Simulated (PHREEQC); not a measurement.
1.8 mol of Quartz (SiO2) reacts with 1 kg of water at 60 °C by the database's rate law, with 6.1 m² per mol, salt factor 1. Oxygen is held at 0.21 atm. CO2 is held at log p = -3.4 (atm). No other solid was allowed to form.

Base run: PHREEQC, ion-association model, phreeqc.dat. Each further column changes one thing. The table gives dissolved Si (mol/kgw).

```tsv
time (s)	base	surface area ten times larger	temperature from 60 to 75 °C
30000	3.03e-7	3.02e-6	1.23e-6
75400	7.61e-7	___	3.08e-6
189000	1.90e-6	1.85e-5	7.68e-6
475000	4.76e-6	4.44e-5	1.90e-5
1890000	1.85e-5	0.000142	___
4750000	4.44e-5	___	0.000158
1.19e7	9.93e-5	0.000297	0.000297
3.00e7	0.000192	___	___
```

Problem. What belongs in the gaps?

Solution. 
- 75400, surface area ten times larger: 7.53e-6
- 1890000, temperature from 60 to 75 °C: 7.11e-5
- 4750000, surface area ten times larger: 0.000241
- 3.00e7, surface area ten times larger: 0.000303
- 3.00e7, temperature from 60 to 75 °C: 0.000418

Away from 25 °C the constants follow the database's enthalpies or fits; those with neither stay at their 25 °C values.
